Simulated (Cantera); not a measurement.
Thermodynamics of metals in furnace atmospheres, feed Ti + H2O + N2

Charge: 1 mol Ti, 0.32 mol H2O, 15 mol N2, held at 0.0430 bar.

Method: chemical equilibrium by Gibbs-energy minimisation in Cantera with the NASA 1993 tables (ideal gas, pure condensed phases). Candidate condensed phases: H2O, Ti, TiN, TiO, TiO2, Ti2O3, Ti3O5, Ti4O7; 27 gas species. Mutual solubility and eutectic melting of coexisting phases are not modelled. TiN: taken at fixed stoichiometry. Rates play no part.

| T (K) | x N2 | x H2 | x H | x H2O | x TiO | x TiO2 | n TiN(s) | n Ti3O5(s) | n Ti2O3(s) |
|---|---|---|---|---|---|---|---|---|---|
| 1423 | 0.979 | 0.0214 | 4.69e-6 | 1.34e-5 | 1.13e-12 | <1e-12 | 0.808 | 0.0640 | 0 |
| 1473 | 0.979 | 0.0214 | 8.93e-6 | 1.47e-5 | 7.44e-12 | 3.94e-12 | 0.808 | 0.0640 | 0 |
| 1523 | 0.979 | 0.0214 | 1.63e-5 | 1.61e-5 | 4.33e-11 | 1.87e-11 | 0.808 | 0.0640 | 0 |
| 1573 | 0.979 | 0.0214 | 2.87e-5 | 1.74e-5 | 2.25e-10 | 7.98e-11 | 0.808 | 0.0639 | 0 |
| 1623 | 0.979 | 0.0214 | 4.88e-5 | 1.88e-5 | 1.05e-9 | 3.11e-10 | 0.808 | 0.0639 | 0 |
| 1673 | 0.979 | 0.0214 | 8.03e-5 | 2.01e-5 | 4.48e-9 | 1.11e-9 | 0.808 | 0.0639 | 0 |
| 1723 | 0.978 | 0.0214 | 0.000129 | 2.11e-5 | 1.72e-8 | 3.58e-9 | 0.787 | 0 | 0.107 |
| 1773 | 0.978 | 0.0213 | 0.000200 | 2.19e-5 | 6.08e-8 | 1.07e-8 | 0.787 | 0 | 0.107 |
| 1823 | 0.978 | 0.0213 | 0.000305 | 2.27e-5 | 2.00e-7 | 2.98e-8 | 0.787 | 0 | 0.107 |
| 1873 | 0.978 | 0.0212 | 0.000453 | 2.35e-5 | 6.16e-7 | 7.86e-8 | 0.787 | 0 | 0.107 |
| 1923 | 0.978 | 0.0211 | 0.000660 | 2.42e-5 | 1.79e-6 | 1.97e-7 | 0.787 | 0 | 0.107 |
| 1973 | 0.978 | 0.0209 | 0.000941 | 2.48e-5 | 4.90e-6 | 4.69e-7 | 0.787 | 0 | 0.107 |
| 2023 | 0.978 | 0.0207 | 0.00132 | 2.53e-5 | 1.28e-5 | 1.07e-6 | 0.787 | 0 | 0.106 |
x: gas mole fraction; n: condensed amount in mol.

From 1423 K to 1673 K the condensed part is TiN(s) + Ti3O5(s). From 1723 K to 2023 K the condensed part is TiN(s) + Ti2O3(s).
